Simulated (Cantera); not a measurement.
A closed system holds: 1 mol CO, 0.65 mol NH3, 2.8 mol H2, at 1725 K and 71.0 Pa.

These are equilibrium values from Cantera (NASA tables, ideal gas, pure condensed phases), not measurements of a reactor. Candidate condensed phases: C, C6H6, C7H8, C8H18, H2O; 136 gas species. Equilibrium is a limit: real reactors are often held back by kinetics, nucleation or transport.

Base state: H2 0.735, CO 0.195, N2 0.0635, H 0.00598 (mole fractions); condensed: gas only.

Problem. What changes in the equilibrium state with this change: temperature from 1725 K to 1125 K?

Solution. 
| species | before | after |
|---|---|---|
| H2 | 0.735 | 0.740 |
| CO | 0.195 | 0.196 |
| N2 | 0.0635 | 0.0637 |
| H | 0.00598 | 1.43e-6 |
